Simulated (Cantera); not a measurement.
Cantera with NASA thermochemical tables; ideal gases at 1 bar, condensed phases pure. Values are per mole of reaction as written; species without (g) are pure solids or liquids, kept so even where they would boil at 1 bar.

3 CO2(g) + 4 K(g) → C + 2 K2CO3

```tsv
T (K)	ΔH° (kJ)	ΔS° (J/K)	ΔG° (kJ)	log10 K
448	___	___	___	___
598	___	___	___	___
748	-1439.7	-897.0	-768.7	53.68
898	-1420.8	-874.0	-635.9	36.99
1048	-1398.4	-851.0	-506.5	25.25
```

**Question.** Complete the blanks.

**Answer.** 
- 448, ΔH° (kJ): -1467.4
- 448, ΔS° (J/K): -943.4
- 448, ΔG° (kJ): -1044.8
- 448, log10 K: 121.82
- 598, ΔH° (kJ): -1455.3
- 598, ΔS° (J/K): -920.2
- 598, ΔG° (kJ): -905.0
- 598, log10 K: 79.05
